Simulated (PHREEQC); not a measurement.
PHREEQC input (ion-association model, phreeqc.dat):

```
SOLUTION 1
  temp 20
  units mmol/kgw
  pH 3.02
  pe 9.8
  Na 3.03
  K 0.0525
  Ca 24.2
  Mg 8.07
  Cl 9.81
  S(6) 14.3
  Fe(3) 0.0379
END
```

Output (species under 1e-10 mol/kgw left out):

```
Initial solution 1.

-----------------------------Solution composition------------------------------

	Elements           Molality       Moles

	Ca                2.420e-02   2.420e-02
	Cl                9.810e-03   9.810e-03
	Fe(3)             3.790e-05   3.790e-05
	K                 5.250e-05   5.250e-05
	Mg                8.070e-03   8.070e-03
	Na                3.030e-03   3.030e-03
	S(6)              1.430e-02   1.430e-02

----------------------------Description of solution----------------------------

                                       pH  =   3.020
                                       pe  =   9.800
    Specific Conductance (µS/cm,  20°C)  = 3726
                        Density (g/cm³)  =   1.00130
                               Volume (L)  =   1.00166
                        Activity of water  =   0.999
                 Ionic strength (mol/kgw)  =   7.452e-02
                       Mass of water (kg)  =   1.000e+00
                 Total alkalinity (eq/kg)  =  -1.567e-03
                       Temperature (°C)  =  20.00
                  Electrical balance (eq)  =   3.082e-02
 Percent error, 100*(Cat-|An|)/(Cat+|An|)  =  37.71
                               Iterations  =   9
                                  Total H  = 1.110139e+02
                                  Total O  = 5.556343e+01

----------------------------Distribution of species----------------------------

                                               Log       Log       Log    mole V
   Species          Molality    Activity  Molality  Activity     Gamma  cm³/mol

   H+              1.139e-03   9.550e-04    -2.944    -3.020    -0.076      0.00
   H2O             5.551e+01   9.991e-01     1.744    -0.000     0.000     18.05
Ca            2.420e-02
   Ca+2            1.971e-02   8.420e-03    -1.705    -2.075    -0.369    -17.61
   CaSO4           4.461e-03   4.538e-03    -2.351    -2.343     0.007      7.30
   CaHSO4+         3.327e-05   2.660e-05    -4.478    -4.575    -0.097     (0)
Cl            9.810e-03
   Cl-             9.810e-03   7.739e-03    -2.008    -2.111    -0.103     18.12
   FeCl+2          3.002e-07   1.247e-07    -6.523    -6.904    -0.382     (0)
   FeCl2+          6.309e-09   5.065e-09    -8.200    -8.295    -0.095     (0)
Fe(3)         3.790e-05
   FeSO4+          2.409e-05   1.934e-05    -4.618    -4.714    -0.095     (0)
   FeOH+2          7.556e-06   3.139e-06    -5.122    -5.503    -0.382     (0)
   Fe+3            3.059e-06   6.268e-07    -5.514    -6.203    -0.688     (0)
   Fe(SO4)2-       1.633e-06   1.306e-06    -5.787    -5.884    -0.097     (0)
   Fe(OH)2+        1.111e-06   8.965e-07    -5.954    -6.047    -0.093     (0)
   FeCl+2          3.002e-07   1.247e-07    -6.523    -6.904    -0.382     (0)
   FeHSO4+2        1.217e-07   4.974e-08    -6.915    -7.303    -0.389     (0)
   Fe2(OH)2+4      1.172e-08   3.271e-10    -7.931    -9.485    -1.554     (0)
   FeCl2+          6.309e-09   5.065e-09    -8.200    -8.295    -0.095     (0)
K             5.250e-05
   K+              5.148e-05   4.052e-05    -4.288    -4.392    -0.104      9.03
   KSO4-           1.016e-06   8.203e-07    -5.993    -6.086    -0.093     34.18
Mg            8.070e-03
   Mg+2            6.300e-03   2.780e-03    -2.201    -2.556    -0.355    -21.05
   MgSO4           1.770e-03   1.800e-03    -2.752    -2.745     0.007      5.63
Na            3.030e-03
   Na+             2.985e-03   2.398e-03    -2.525    -2.620    -0.095     -1.42
   NaSO4-          4.540e-05   3.664e-05    -4.343    -4.436    -0.093     16.00
S(6)          1.430e-02
   SO4-2           7.633e-03   3.149e-03    -2.117    -2.502    -0.385     14.67
   CaSO4           4.461e-03   4.538e-03    -2.351    -2.343     0.007      7.30
   MgSO4           1.770e-03   1.800e-03    -2.752    -2.745     0.007      5.63
   HSO4-           3.286e-04   2.627e-04    -3.483    -3.580    -0.097     40.12
   NaSO4-          4.540e-05   3.664e-05    -4.343    -4.436    -0.093     16.00
   CaHSO4+         3.327e-05   2.660e-05    -4.478    -4.575    -0.097     (0)
   FeSO4+          2.409e-05   1.934e-05    -4.618    -4.714    -0.095     (0)
   Fe(SO4)2-       1.633e-06   1.306e-06    -5.787    -5.884    -0.097     (0)
   KSO4-           1.016e-06   8.203e-07    -5.993    -6.086    -0.093     34.18
   FeHSO4+2        1.217e-07   4.974e-08    -6.915    -7.303    -0.389     (0)

------------------------------Saturation indices-------------------------------

  Phase               SI** log IAP   log K(293 K,   1 atm)

  Fe(OH)3(a)       -2.04      2.86    4.89  Fe(OH)3
  Goethite          3.68      2.86   -0.82  FeOOH
  Gypsum            0.00     -4.58   -4.58  CaSO4:2H2O
  H2(g)           -25.68    -28.77   -3.09  H2
  H2O(g)           -1.63     -0.00    1.63  H2O
  Halite           -6.30     -4.73    1.57  NaCl
  Hematite          9.34      5.71   -3.62  Fe2O3
  Jarosite-K       -1.07     -9.89   -8.82  KFe3(SO4)2(OH)6
  O2(g)           -33.63    -36.49   -2.85  O2
  Sylvite          -7.38     -6.50    0.87  KCl

**For a gas, SI = log10(fugacity). Fugacity = pressure * phi / 1 atm.
  For ideal gases, phi = 1.
```

No solid was allowed to form. Examples of supersaturated solids here: Hematite (slow to form), Goethite (slow to form). Others may be too. Complexes and solids missing from the database can't appear. Rows of some solids may be left out of the saturation table.
